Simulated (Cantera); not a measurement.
Charge: 1 mol C2F6, 2 mol F2, equilibrated at 1052 °C and 39.0 mbar.

Equilibrium computed with Cantera from the NASA thermochemical tables; the gas is ideal and each condensed phase is pure. Candidate condensed phases: C; 13 gas species. The feed counts by its element totals alone. Gases not in the tables: C2F6 and larger saturated fluorocarbons. The numbers say what is thermodynamically allowed, not how fast it happens.

Base state: CF4 0.504, F 0.489, F2 0.00733 (mole fractions); condensed: gas only.

**Question.** What changes in the equilibrium state with this change: C2F6 replaced by CHF3?

**Answer.** 
```json
[
 {"species": "F", "before": "0.489", "after": "0.489"},
 {"species": "HF", "before": "0", "after": "0.252"},
 {"species": "CF4", "before": "0.504", "after": "0.252"},
 {"species": "F2", "before": "0.00733", "after": "0.00733"}
]
```
Further candidate phases: C6H6, C7H8, C8H18.

**Question.** What changes in the equilibrium state with this change: temperature from 1052 °C to 2600 °C?

**Answer.** 
```json
[
 {"species": "F", "before": "0.489", "after": "0.763"},
 {"species": "CF2", "before": "<1e-9", "after": "0.186"},
 {"species": "CF", "before": "<1e-9", "after": "0.0472"},
 {"species": "CF4", "before": "0.504", "after": "0.000738"},
 {"species": "CF3", "before": "<1e-9", "after": "0.00158"},
 {"species": "C3", "before": "<1e-9", "after": "0.000679"},
 {"species": "C", "before": "<1e-9", "after": "0.000259"},
 {"species": "C2", "before": "<1e-9", "after": "9.55e-5"}
]
```

**Question.** What changes in the equilibrium state with this change: temperature from 1052 °C to 750 °C?

**Answer.** 
```
species   before  after
-------  -------  -----
CF4        0.504  0.583
F          0.489  0.252
F2       0.00733  0.165
```
